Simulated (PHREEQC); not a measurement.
Part of a PHREEQC output (ion-association model, phreeqc.dat) (species under 1e-09 mol/kgw left out):

```
Initial solution 1.

-----------------------------Solution composition------------------------------

	Elements           Molality       Moles

	C(4)              4.310e-01   4.310e-01
	K                 8.400e-01   8.400e-01

----------------------------Description of solution----------------------------

                                       pH  =  11.179      Charge balance
                                       pe  =   4.000
    Specific Conductance (µS/cm,  10°C)  = 40886
                        Density (g/cm³)  =   1.05032
                               Volume (L)  =   1.00802
                        Activity of water  =   0.978
                 Ionic strength (mol/kgw)  =   1.248e+00
                       Mass of water (kg)  =   1.000e+00
                 Total alkalinity (eq/kg)  =   8.400e-01
                       Total CO2 (mol/kg)  =   4.310e-01
                       Temperature (°C)  =  10.00
                  Electrical balance (eq)  =   3.200e-15
 Percent error, 100*(Cat-|An|)/(Cat+|An|)  =   0.00
                               Iterations  =   9
                                  Total H  = 1.110360e+02
                                  Total O  = 5.679998e+01

----------------------------Distribution of species----------------------------

                                               Log       Log       Log    mole V
   Species          Molality    Activity  Molality  Activity     Gamma  cm³/mol

   OH-             7.635e-04   4.349e-04    -3.117    -3.362    -0.244     -2.76
   H2O             5.551e+01   9.784e-01     1.744    -0.009     0.000     18.02
C(4)          4.310e-01
   CO3-2           4.082e-01   7.264e-02    -0.389    -1.139    -0.750     -2.05
   HCO3-           2.276e-02   1.478e-02    -1.643    -1.830    -0.187     27.56
   CO2             2.180e-07   2.906e-07    -6.661    -6.537     0.125     33.66
K             8.400e-01
   K+              8.400e-01   4.995e-01    -0.076    -0.301    -0.226      9.44

------------------------------Saturation indices-------------------------------

  Phase               SI** log IAP   log K(283 K,   1 atm)

  CO2(g)           -5.27     -6.54   -1.27  CO2
  H2(g)           -30.39    -33.44   -3.05  H2
  H2O(g)           -1.92     -0.01    1.91  H2O
  O2(g)           -27.85    -30.62   -2.77  O2

**For a gas, SI = log10(fugacity). Fugacity = pressure * phi / 1 atm.
  For ideal gases, phi = 1.
```

Q: What share of the C does its main species hold, and what mean charge does dissolved C carry?

A: CO3-2 holds 95 % of the C; over all its species the charge per C is -1.95.

No solid was allowed to form. Ionic strength above about 0.7 mol/kgw puts this run outside the model's range. At this temperature some constants are extrapolated from 25 °C, and those without enthalpy data are left unchanged. Rows of some solids may be left out of the saturation table. The pe isn't typed and stays at its default of 4, so the indices of metals, sulfur and redox gases mean little. Solids whose constants lack an enthalpy keep their 25 °C log K in the table.
